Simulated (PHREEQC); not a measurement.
Dissolve 0.66 mol/kgw HF, 0.019 mol/kgw (CH3)4NF and 0.001 mol/kgw H3PO4 at 20 °C. Closed to the air; pH follows from the charge balance.

Equilibrium calculation in PHREEQC: ion-association model, phreeqc.dat.

This is a speciation only: nothing precipitates in the calculation.

Problem. Order these F species by the share of F that they hold, largest first: F-, HF, HF2-.

Solution. HF (86 %), HF2- (11 %), F- (2.6 %)

The pH is 1.51 and the ionic strength 0.0552 mol/kgw. (CH3)4N+ isn't in the database: it is added as a free cation with an ion size of 4 Å.
